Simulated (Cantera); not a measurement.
Charge: 1 mol Ti(NMe2)4, 3.4 mol H2O, 6 mol H2, equilibrated at 1625 K and 10.0 mbar.

These are equilibrium values from Cantera (NASA tables, ideal gas, pure condensed phases), not measurements of a reactor. Candidate condensed phases: C, C6H6, C7H8, C8H18, H2O, Ti, TiC, TiN, TiO, TiO2, Ti2O3, Ti3O5, Ti4O7; 139 gas species. The feed counts by its element totals alone. TiC: taken at fixed stoichiometry. Kinetics and transport are ignored.

Base state: H2 0.798, CO 0.127, N2 0.0743, H 0.000630, HCN 0.000580, C2H2 (acetylene) 2.84e-5, HNC 1.42e-5 (mole fractions); condensed: C(graphite) + TiC(s).

What changes in the equilibrium state with this change: H2O from 3.4 to 0.99 mol?


| species | before | after |
|---|---|---|
| H2 | 0.798 | 0.863 |
| N2 | 0.0743 | 0.0906 |
| CO | 0.127 | 0.0450 |
| CH4 | 9.35e-6 | 1.10e-5 |
| HCN | 0.000580 | 0.000667 |
| HNC | 1.42e-5 | 1.64e-5 |
| C(graphite), mol | 3.58 | 5.99 |
| TiC(s), mol | 1.00 | 1.00 |
